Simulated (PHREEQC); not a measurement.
PHREEQC input (ion-association model, phreeqc.dat):

```
SOLUTION 1
  temp 20
  units mmol/kgw
  pH 7 charge
  B 8
  K 0.75
  Cl 0.19
  Na 0.19
END
```

Output (species under 1e-10 mol/kgw left out):

```
Initial solution 1.

-----------------------------Solution composition------------------------------

	Elements           Molality       Moles

	B                 8.000e-03   8.000e-03
	Cl                1.900e-04   1.900e-04
	K                 7.500e-04   7.500e-04
	Na                1.900e-04   1.900e-04

----------------------------Description of solution----------------------------

                                       pH  =   8.279      Charge balance
                                       pe  =   4.000
    Specific Conductance (µS/cm,  20°C)  = 68
                        Density (g/cm³)  =   0.99845
                               Volume (L)  =   1.00209
                        Activity of water  =   1.000
                 Ionic strength (mol/kgw)  =   9.400e-04
                       Mass of water (kg)  =   1.000e+00
                 Total alkalinity (eq/kg)  =   7.500e-04
                       Temperature (°C)  =  20.00
                  Electrical balance (eq)  =  -3.194e-13
 Percent error, 100*(Cat-|An|)/(Cat+|An|)  =  -0.00
                               Iterations  =   8
                                  Total H  = 1.110357e+02
                                  Total O  = 5.553022e+01

----------------------------Distribution of species----------------------------

                                               Log       Log       Log    mole V
   Species          Molality    Activity  Molality  Activity     Gamma  cm³/mol

   OH-             1.347e-06   1.302e-06    -5.871    -5.885    -0.015     -4.33
   H+              5.433e-09   5.258e-09    -8.265    -8.279    -0.014      0.00
   H2O             5.551e+01   9.998e-01     1.744    -0.000     0.000     18.05
B             8.000e-03
   H3BO3           7.251e-03   7.253e-03    -2.140    -2.139     0.000     38.83
   H2BO3-          7.487e-04   7.234e-04    -3.126    -3.141    -0.015     (0)
Cl            1.900e-04
   Cl-             1.900e-04   1.836e-04    -3.721    -3.736    -0.015     17.91
K             7.500e-04
   K+              7.500e-04   7.246e-04    -3.125    -3.140    -0.015      8.84
Na            1.900e-04
   Na+             1.900e-04   1.836e-04    -3.721    -3.736    -0.015     -1.76

------------------------------Saturation indices-------------------------------

  Phase               SI** log IAP   log K(293 K,   1 atm)

  H2(g)           -24.60    -27.69   -3.09  H2
  H2O(g)           -1.63     -0.00    1.63  H2O
  Halite           -9.04     -7.47    1.57  NaCl
  O2(g)           -35.79    -38.65   -2.85  O2
  Sylvite          -7.75     -6.88    0.87  KCl

**For a gas, SI = log10(fugacity). Fugacity = pressure * phi / 1 atm.
  For ideal gases, phi = 1.
```

No solid was allowed to form. Rows of some solids may be left out of the saturation table. The pe isn't typed and stays at its default of 4, so the indices of metals, sulfur and redox gases mean little. The printed conductance leaves out ions that have no diffusion coefficient in the database.
